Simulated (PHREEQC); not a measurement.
A solution holds 0.0012 mol Cu(NO3)2, 6.8e-05 mol HCl and 0.0036 mol FeCl3 per kg of water, at 50 °C. Closed to the air; pH follows from the charge balance.

All values are PHREEQC results (ion-association model, phreeqc.dat), not measurements.

Q: Give the saturation index SI = log(IAP/K) of Goethite (FeOOH), Hematite (Fe2O3), before anything precipitates. Which could form?

A: Goethite +5.56; Hematite +13.24. Supersaturated: Goethite, Hematite. (pH 2.52.)

At this temperature some constants are extrapolated from 25 °C, and those without enthalpy data are left unchanged.
